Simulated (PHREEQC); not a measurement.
Solution (25 °C): 0.0013 mol/kgw NaOH, 0.00011 mol/kgw CO2 and 0.00063 mol/kgw (CH3)4NCl. Closed to the air; pH follows from the charge balance.

All values are PHREEQC results (ion-association model, phreeqc.dat), not measurements.

Each row changes one thing in this solution. No solid was allowed to form.

```csv
case,pH,ionic strength (mol/kgw),CO3-2 (mol/kgw),HCO3- (mol/kgw),CO2 (mol/kgw)
as made,11.01,0.00202,9.18e-5,1.64e-5,3.41e-10
NaOH left out,5.17,0.000637,5.25e-11,6.96e-6,0.000103
NaOH replaced by Na2HPO4 at the same molality,…,…,8.64e-7,0.000107,1.61e-6
CO2 replaced by Li2CO3 at the same molality,11.09,0.00224,9.42e-5,1.40e-5,2.42e-10
7.5e-05 mol/kgw Na2CO3 added,11.02,0.00223,0.000154,2.72e-5,5.60e-10
(CH3)4NCl from 0.00063 to 0.00126 mol/kgw,11.01,0.00265,9.20e-5,1.62e-5,…
```

**Question.** Fill in the missing entries.

**Answer.** 
- NaOH replaced by Na2HPO4 at the same molality, pH: 8.14
- NaOH replaced by Na2HPO4 at the same molality, ionic strength (mol/kgw): 0.00441
- (CH3)4NCl from 0.00063 to 0.00126 mol/kgw, CO2 (mol/kgw): 3.37e-10

(CH3)4N+ isn't in the database: it is added as a free cation with an ion size of 4 Å.
